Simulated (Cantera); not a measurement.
Input (Python, Cantera):

```python
import numpy as np
import cantera as ct

gas = ct.Solution("gri30.yaml")
gas.TPX = 973, 140000, {'C2H4': 0.019, 'O2': 0.004, 'N2': 1}
inlet = ct.Reservoir(gas, clone=True)

reactor = ct.IdealGasConstPressureReactor(gas, energy="off", clone=False)
exhaust = ct.Reservoir(gas, clone=True)
tau = [5.9, 2.1, 0.72, 0.25, 0.087, 0.03, 0.011, 0.0037][0]
for a, b in ((inlet, reactor), (reactor, exhaust)):
    ct.MassFlowController(a, b, mdot=lambda t: reactor.mass / tau)
net = ct.ReactorNet([reactor])
show = ['C2H4', 'O2', 'CH2', 'CH3', 'H']

rows = []
print(f"{'tau/s':>10s}{'T/K':>9s}" + "".join(f"{s:>11s}" for s in show))
for tau in [5.9, 2.1, 0.72, 0.25, 0.087, 0.03, 0.011, 0.0037]:
    net.initial_time = 0.0
    net.advance(30 * tau)
    before = gas.X
    net.advance(40 * tau)
    drift = np.max(np.abs(gas.X - before) / (gas.X + 1e-9))
    rows.append([gas.T, *gas[show].X, drift])
    print(f"{tau:10.3e}{gas.T:9.1f}" + "".join(f"{x:11.3e}" for x in gas[show].X))
```

Result:

```
     tau/s      T/K       C2H4         O2        CH2        CH3          H
 5.900e+00    973.0  1.275e-02  6.888e-05  1.624e-10  7.276e-07  3.239e-08
 2.100e+00    973.0  1.348e-02  1.310e-04  2.914e-10  1.146e-06  5.141e-08
 7.200e-01    973.0  1.418e-02  2.508e-04  5.180e-10  1.779e-06  8.509e-08
 2.500e-01    973.0  1.479e-02  4.505e-04  9.679e-10  2.672e-06  1.444e-07
 8.700e-02    973.0  1.534e-02  7.602e-04  1.913e-09  3.907e-06  2.488e-07
 3.000e-02    973.0  1.593e-02  1.224e-03  3.765e-09  5.516e-06  4.253e-07
 1.100e-02    973.0  1.656e-02  1.833e-03  6.482e-09  7.213e-06  6.688e-07
 3.700e-03    973.0  1.734e-02  2.645e-03  9.475e-09  8.850e-06  9.638e-07
```

Cantera simulation using GRI-Mech 3.0 (53 species, 325 reactions); the numbers are that mechanism's predictions, not measurements. GRI-Mech 3.0 was tuned for natural gas; its chemistry of ethylene as a main component is partial and can be far from experiment. GRI-Mech 3.0 stops at C3 and has no aromatics, soot or wall deposition, so with more carbon than oxygen in the feed, carbon stays in small species such as C2H2 where larger ones or solid carbon would form.
